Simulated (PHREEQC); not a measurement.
Model water analysis in mg/kgw, 50 °C, pH 4.13, pe 10.5:

```json
[
 {"constituent": "Na", "mg/kgw": "33.8"},
 {"constituent": "K", "mg/kgw": "7.4"},
 {"constituent": "Ca", "mg/kgw": "325"},
 {"constituent": "Mg", "mg/kgw": "20"},
 {"constituent": "Cl", "mg/kgw": "190"},
 {"constituent": "S(6) as SO4", "mg/kgw": "675"},
 {"constituent": "Li", "mg/kgw": "2.77"},
 {"constituent": "Mn(2)", "mg/kgw": "3.61"},
 {"constituent": "Sr", "mg/kgw": "27.6"}
]
```

Valence states are taken as typed.

The numbers come from PHREEQC with the ion-association model, wateq4f.dat.

```
Property                       Value
--------------------  --------------
ionic strength        0.0269 mol/kgw
total alkalinity       -0.124 meq/kg
charge-balance error           4.5 %
```

```tsv
species	molality	activity	log γ
Ca+2	0.00614	0.00329	-0.271
Cl-	0.00536	0.00453	-0.073
SO4-2	0.00460	0.00243	-0.276
CaSO4	0.00197	0.00198	0.003
Na+	0.00145	0.00123	-0.070
Mg+2	0.000528	0.000287	-0.264
Li+	0.000395	0.000339	-0.066
MgSO4	0.000295	0.000297	0.003
Sr+2	0.000236	0.000127	-0.269
```

Precipitation was switched off in this run. Examples of supersaturated solids here: Celestite. Others may be too. Complexes and solids missing from the database can't appear. Constants without temperature data keep their 25 °C values here.
